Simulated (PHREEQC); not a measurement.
0.22 g of hydrous ferric oxide (600 m²/g; 0.2 weak and 0.005 strong sites per Fe, Dzombak-Morel constants, diffuse double layer) in 1 kg of water with 0.05 mol/kgw of an inert sodium salt and 2.4e-05 mol NaF and 6.3e-07 mol NaAsO2, at 25 °C; the pH is set by adding NaOH or the inert anion's acid. The system is closed to oxygen. CO2 from the air is kept out. No solid was allowed to form.

Model: ion-association model, wateq4f.dat, run in PHREEQC.

```tsv
pH	F sorbed (%)	As sorbed (%)	surface charge σ (C/m²)
3	75.4	80.5	0.344
3.67	82.2	93.6	0.311
4.33	79.2	(withheld)	0.249
5	68.3	98.3	0.174
5.67	(withheld)	98.7	0.111
6.33	26.6	98.9	0.066
7	10.3	99.0	0.034
7.67	3.1	99.0	(withheld)
8.33	0.8	98.8	-0.006
9	0.2	98.1	-0.026
9.67	(withheld)	(withheld)	-0.055
10.33	0.0	81.4	(withheld)
11	0.0	44.0	-0.158
```

Task: Complete the blanks.

Result: 
- 4.33, As sorbed (%): 97.2
- 5.67, F sorbed (%): 49.0
- 7.67, surface charge σ (C/m²): 0.012
- 9.67, F sorbed (%): 0.1
- 9.67, As sorbed (%): 94.9
- 10.33, surface charge σ (C/m²): -0.097

The oxide is taken as insoluble; below pH 4 it would dissolve.
